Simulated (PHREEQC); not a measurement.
Part of a PHREEQC output (ion-association model, wateq4f.dat) (species under 1e-09 mol/kgw left out):

```
Initial solution 1.

-----------------------------Solution composition------------------------------

	Elements           Molality       Moles

	S(6)              4.100e-03   4.100e-03
	Zn                4.100e-03   4.100e-03

----------------------------Description of solution----------------------------

                                       pH  =   6.089      Charge balance
                                       pe  =   4.000
                        Activity of water  =   1.000
                 Ionic strength (mol/kgw)  =   1.277e-02
                       Mass of water (kg)  =   1.000e+00
                 Total alkalinity (eq/kg)  =   1.008e-14
                       Temperature (°C)  =  10.00
                  Electrical balance (eq)  =   7.228e-14
 Percent error, 100*(Cat-|An|)/(Cat+|An|)  =   0.00
                               Iterations  =   5
                                  Total H  = 1.110124e+02
                                  Total O  = 5.552262e+01

----------------------------Distribution of species----------------------------

                                               Log       Log       Log    mole V
   Species          Molality    Activity  Molality  Activity     Gamma  cm³/mol

   H+              8.980e-07   8.148e-07    -6.047    -6.089    -0.042      0.00
   OH-             4.026e-09   3.590e-09    -8.395    -8.445    -0.050     (0)
   H2O             5.551e+01   9.999e-01     1.744    -0.000     0.000     18.02
S(6)          4.100e-03
   SO4-2           3.166e-03   2.042e-03    -2.500    -2.690    -0.191     (0)
   ZnSO4           8.821e-04   8.847e-04    -3.054    -3.053     0.001     (0)
   Zn(SO4)2-2      2.595e-05   1.658e-05    -4.586    -4.780    -0.195     (0)
   HSO4-           1.331e-07   1.191e-07    -6.876    -6.924    -0.048     (0)
Zn            4.100e-03
   Zn+2            3.191e-03   2.088e-03    -2.496    -2.680    -0.184     (0)
   ZnSO4           8.821e-04   8.847e-04    -3.054    -3.053     0.001     (0)
   Zn(SO4)2-2      2.595e-05   1.658e-05    -4.586    -4.780    -0.195     (0)
   ZnOH+           9.481e-07   8.477e-07    -6.023    -6.072    -0.049     (0)
   Zn(OH)2         3.946e-08   3.958e-08    -7.404    -7.403     0.001     (0)

------------------------------Saturation indices-------------------------------

  Phase               SI** log IAP   log K(283 K,   1 atm)

  Bianchite        -3.61     -5.37   -1.76  ZnSO4:6H2O
  Goslarite        -3.28     -5.37   -2.09  ZnSO4:7H2O
  H2(g)           -20.18    -23.26   -3.08  H2
  H2O(g)           -1.92     -0.00    1.92  H2O
  O2(g)           -48.19    -50.96   -2.77  O2
  Zincite(c)       -2.49      9.50   11.99  ZnO
  Zincosite        -9.13     -5.37    3.76  ZnSO4
  Zn(OH)2-a        -2.95      9.50   12.45  Zn(OH)2
  Zn(OH)2-b        -2.25      9.50   11.75  Zn(OH)2
  Zn(OH)2-c        -2.70      9.50   12.20  Zn(OH)2
  Zn(OH)2-e        -2.00      9.50   11.50  Zn(OH)2
  Zn(OH)2-g        -2.21      9.50   11.71  Zn(OH)2
  Zn2(OH)2SO4      -3.37      4.13    7.50  Zn2(OH)2SO4
  Zn3O(SO4)2      -22.67     -1.24   21.43  ZnO:2ZnSO4
  Zn4(OH)6SO4      -5.28     23.12   28.40  Zn4(OH)6SO4
  ZnMetal         -37.87    -10.68   27.19  Zn
  ZnO(a)           -1.81      9.50   11.31  ZnO
  ZnSO4:H2O        -5.21     -5.37   -0.16  ZnSO4:H2O

**For a gas, SI = log10(fugacity). Fugacity = pressure * phi / 1 atm.
  For ideal gases, phi = 1.
```

**Question.** What share of the S does its main species hold, and what mean charge does dissolved S carry?

**Answer.** SO4-2 holds 77 % of the S; over all its species the charge per S is -1.56.

This is a speciation only: nothing precipitates in the calculation. At this temperature some constants are extrapolated from 25 °C, and those without enthalpy data are left unchanged. Rows of some solids may be left out of the saturation table. The pe isn't typed and stays at its default of 4, so the indices of metals, sulfur and redox gases mean little. Solids whose constants lack an enthalpy keep their 25 °C log K in the table.
